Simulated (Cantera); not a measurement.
**Ignition delay**

Mixture: C2H4 : O2 : N2 = 1 : 4.17 : 11.3 (molar parts), equivalence ratio 0.72, at 1.01 bar, adiabatic and at constant pressure. Ignition delay is the time to a rise of 400 K.

Computed with Cantera and GRI-Mech 3.0 (53 species, 325 reactions). GRI-Mech 3.0 was tuned for natural gas; its chemistry of ethylene as a main component is partial and can be far from experiment.

```tsv
T0 (K)	delay (ms)
1100	4.69
1150	1.12
1200	0.331
1250	0.154
1300	0.0938
1350	0.0647
1400	0.0479
1450	0.0370
```

```
Item                                                   Result
--------------------------------------------------  ---------
apparent activation energy between 1350 and 1450 K  91 kJ/mol
```
